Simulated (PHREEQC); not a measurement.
Consider water at 25 °C with 16 mmol/kgw Fe(NO3)3 and 180 mmol/kgw MnCl2. Closed to the air; pH follows from the charge balance.

Equilibrium calculation in PHREEQC: ion-association model, phreeqc.dat.

Problem. Give the saturation index SI = log(IAP/K) of Goethite (FeOOH), Fe(OH)3(a) (Fe(OH)3), Hematite (Fe2O3), before anything precipitates. Which could form?

Solution. Goethite +4.79; Fe(OH)3(a) -1.11; Hematite +11.59. Supersaturated: Goethite, Hematite. (pH 2.47.)
